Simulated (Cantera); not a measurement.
# Thermodynamics of titanium nitride, carbide and oxide coatings, feed Ti(OiPr)4 + C3H8 + N2

Input: 1 mol Ti(OiPr)4, 0.74 mol C3H8, 56 mol N2, held at 1725 K and 285 Torr.

These are equilibrium values from Cantera (NASA tables, ideal gas, pure condensed phases), not measurements of a reactor. Candidate condensed phases: C, C6H6, C7H8, C8H18, H2O, Ti, TiC, TiN, TiO, TiO2, Ti2O3, Ti3O5, Ti4O7; 139 gas species. The feed counts by its element totals alone. TiN: taken at fixed stoichiometry. Equilibrium is a limit: real reactors are often held back by kinetics, nucleation or transport.

```json
{
 "x(N2)": "0.725",
 "x(H2)": "0.221",
 "x(CO)": "0.0523",
 "x(HCN)": "0.00168",
 "x(H)": "0.000142",
 "x(HNC)": "5.34e-5",
 "x(C2H2 (acetylene))": "2.03e-5",
 "x(CH4)": "1.85e-5",
 "x(H2O)": "1.85e-6",
 "n(C(graphite))": "10.1 mol",
 "n(TiN(s))": "1.00 mol",
 "gas_amount": "76.46 mol",
 "log10 activity of Ti(β) (absent)": "-5.02",
 "log10 activity of Ti2O3(s) (absent)": "-7.03",
 "log10 activity of Ti3O5(s) (absent)": "-11.62"
}
```
